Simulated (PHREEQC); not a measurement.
Part of a PHREEQC output (ion-association model, wateq4f.dat) (species under 1e-09 mol/kgw left out):

```
Initial solution 1.

-----------------------------Solution composition------------------------------

	Elements           Molality       Moles

	Cl                5.903e-02   5.903e-02
	N(-3)             5.900e-02   5.900e-02
	Na                3.203e-02   3.203e-02

----------------------------Description of solution----------------------------

                                       pH  =   9.408      Charge balance
                                       pe  =   4.000
                        Activity of water  =   0.997
                 Ionic strength (mol/kgw)  =   5.906e-02
                       Mass of water (kg)  =   1.000e+00
                 Total alkalinity (eq/kg)  =   3.200e-02
                       Temperature (°C)  =  25.00
                  Electrical balance (eq)  =  -7.609e-14
 Percent error, 100*(Cat-|An|)/(Cat+|An|)  =  -0.00
                               Iterations  =   6
                                  Total H  = 1.112165e+02
                                  Total O  = 5.550625e+01

----------------------------Distribution of species----------------------------

                                               Log       Log       Log    mole V
   Species          Molality    Activity  Molality  Activity     Gamma  cm³/mol

   OH-             3.191e-05   2.553e-05    -4.496    -4.593    -0.097     (0)
   H2O             5.551e+01   9.974e-01     1.744    -0.001     0.000     18.07
Cl            5.903e-02
   Cl-             5.903e-02   4.733e-02    -1.229    -1.325    -0.096     (0)
N(-3)         5.900e-02
   NH3             3.197e-02   3.197e-02    -1.495    -1.495     0.000     (0)
   NH4+            2.703e-02   2.194e-02    -1.568    -1.659    -0.091     (0)
Na            3.203e-02
   Na+             3.203e-02   2.607e-02    -1.494    -1.584    -0.090     (0)

------------------------------Saturation indices-------------------------------

  Phase               SI** log IAP   log K(298 K,   1 atm)

  H2(g)           -26.82    -29.97   -3.15  H2
  H2O(g)           -1.51     -0.00    1.51  H2O
  Halite           -4.49     -2.91    1.58  NaCl
  NH3(g)           -3.27     -1.50    1.77  NH3
  O2(g)           -29.56    -32.45   -2.89  O2

**For a gas, SI = log10(fugacity). Fugacity = pressure * phi / 1 atm.
  For ideal gases, phi = 1.
```

**Question.** What share of the N does its main species hold, and what mean charge does dissolved N carry?

**Answer.** NH3 holds 54 % of the N; over all its species the charge per N is 0.46.

No solid was allowed to form. Rows of some solids may be left out of the saturation table. The pe isn't typed and stays at its default of 4, so the indices of metals, sulfur and redox gases mean little.
